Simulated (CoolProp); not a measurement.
The fluid at 293.15 K and 0.196 MPa (stagnation) flows isentropically through a choked orifice. The same conditions are run with several fluids, on thermodynamics alone (safety and materials aside).

The numbers come from the reference Helmholtz-energy equation of state of each fluid (CF3OCH3 (HFE-143m): Akasaka 2012; dry air: Lemmon 2000; fluorine: de Reuck 1990; methane: Setzmann 1991; R124: de Vries 1995) in CoolProp. Blends and air are pseudo-pure fits.

```json
[
 {"fluid": "CF3OCH3 (HFE-143m)", "throat to inlet pressure ratio": "(withheld)", "mass flux (kg/(m² s))": "(withheld)", "throat temperature (K)": "277.9"},
 {"fluid": "dry air", "throat to inlet pressure ratio": "0.528", "mass flux (kg/(m² s))": "(withheld)", "throat temperature (K)": "(withheld)"},
 {"fluid": "fluorine", "throat to inlet pressure ratio": "0.532", "mass flux (kg/(m² s))": "(withheld)", "throat temperature (K)": "247.1"},
 {"fluid": "methane", "throat to inlet pressure ratio": "0.542", "mass flux (kg/(m² s))": "337", "throat temperature (K)": "(withheld)"},
 {"fluid": "R124", "throat to inlet pressure ratio": "(withheld)", "mass flux (kg/(m² s))": "936", "throat temperature (K)": "279.1"}
]
```

Fill in the missing entries.


- CF3OCH3 (HFE-143m), throat to inlet pressure ratio: 0.588
- CF3OCH3 (HFE-143m), mass flux (kg/(m² s)): 804
- dry air, mass flux (kg/(m² s)): 463
- dry air, throat temperature (K): 244.1
- fluorine, mass flux (kg/(m² s)): 526
- methane, throat temperature (K): 253.2
- R124, throat to inlet pressure ratio: 0.591
